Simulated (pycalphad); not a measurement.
CALPHAD calculation (pycalphad, COST 507 light-alloy database (1999)), 1 atm. These are 1990s assessments: newer ones move some temperatures and phases. Amounts are mole fractions of atoms.

**Question.** Give the equilibrium state of Al-0.67N (at.%) at 1010 K.

**Answer.** 
```
T = 1010.00 K, P = 101325 Pa, N = 1 mol of atoms
G = -45236 J/mol, H = 28933 J/mol, S = 73.44 J/(mol K)  (SER reference)
chemical potentials (J/mol): Al -43415, N -315273
phase             fraction      x(Al)       x(N)
LIQUID              0.9872     0.9997   0.000305
ALN                 0.0128     0.5000     0.5000
```

**Question.** Give the equilibrium state of Al-0.67N (at.%) at 770 K.

**Answer.** fcc, fraction 0.987, with <0.01 N at.%; ALN, fraction 0.013, with 50.0 N at.%.

Database names, with the compositions (at.%) that they take in these runs: ALN: Al 50 N 50.
